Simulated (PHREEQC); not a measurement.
Model water analysis in mg/kgw, 70 °C, pH 2.83, pe 12:

| constituent | mg/kgw |
|---|---|
| Na | 21.6 |
| K | 11.8 |
| Ca | 11.8 |
| Mg | 42.1 |
| Cl | 9.1 |
| S(6) as SO4 | 401 |
| Ba | 2.75 |
| Al | 4.61 |
| Zn | 0.429 |
| Fe(3) | 0.47 |

Valence states are taken as typed.

Computed with PHREEQC (ion-association model, wateq4f.dat).

The ionic strength comes out as 0.00966 mol/kgw, the total alkalinity is -2.43 meq/kg and the charge-balance error is -2.7 %.

```
species  molality  activity   log γ
-------  --------  --------  ------
SO4-2     0.00245   0.00159  -0.189
H+        0.00163   0.00148  -0.042
Mg+2      0.00104  0.000681  -0.184
Na+      0.000930  0.000833  -0.048
HSO4-    0.000789  0.000707  -0.048
MgSO4    0.000693  0.000694   0.001
K+       0.000295  0.000264  -0.049
Cl-      0.000257  0.000229  -0.049
Ca+2     0.000226  0.000147  -0.187
AlSO4+   0.000128  0.000115  -0.048
CaSO4     6.70e-5   6.72e-5   0.001
```

No solid was allowed to form. Saturation is exceeded, for instance for Barite, Hematite (slow to form); the values hold only as long as no solid forms. Species that the database lacks are ignored. At this temperature some constants are extrapolated from 25 °C, and those without enthalpy data are left unchanged.
